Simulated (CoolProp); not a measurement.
A single-stage vapour-compression cycle with the fluid: evaporating at 318.15 K (dew point), condensing at 355.15 K (bubble point), superheat 10 K, subcooling 0 K, compressor efficiency 0.65, no pressure losses. The same conditions are run with several fluids, on thermodynamics alone (safety and materials aside).

Computed with CoolProp (reference Helmholtz-energy equation of state of each fluid (tetrahydrofuran: Fiedler 2023; R1234ze(Z): Akasaka 2019; cyclopropane: Polt 1992; R227EA: Lemmon 2016; sulfur dioxide: Gao 2016; R11: Jacobsen 1992)). The equations of Platzer and Polt are older, rougher fits.

| fluid | cooling COP | pressure ratio | discharge temperature (K) | refrigerating effect (kJ/kg) | volumetric capacity (kJ/m³) |
|---|---|---|---|---|---|
| tetrahydrofuran | 5.06 | 3.40 | 386.6 | 374 | 489 |
| R1234ze(Z) | [?] | 2.67 | 372.8 | 151 | 2360 |
| cyclopropane | 4.37 | 2.19 | 381.8 | 291 | 6410 |
| R227EA | 3.52 | [?] | [?] | 58.5 | 3570 |
| sulfur dioxide | [?] | 2.58 | 425.9 | 288 | [?] |
| R11 | 4.90 | [?] | 381.5 | 145 | [?] |

**Question.** Complete the blanks.

**Answer.** 
- R1234ze(Z), cooling COP: 4.63
- R227EA, pressure ratio: 2.41
- R227EA, discharge temperature (K): 362.2
- sulfur dioxide, cooling COP: 4.68
- sulfur dioxide, volumetric capacity (kJ/m³): 5430
- R11, pressure ratio: 2.70
- R11, volumetric capacity (kJ/m³): 1570
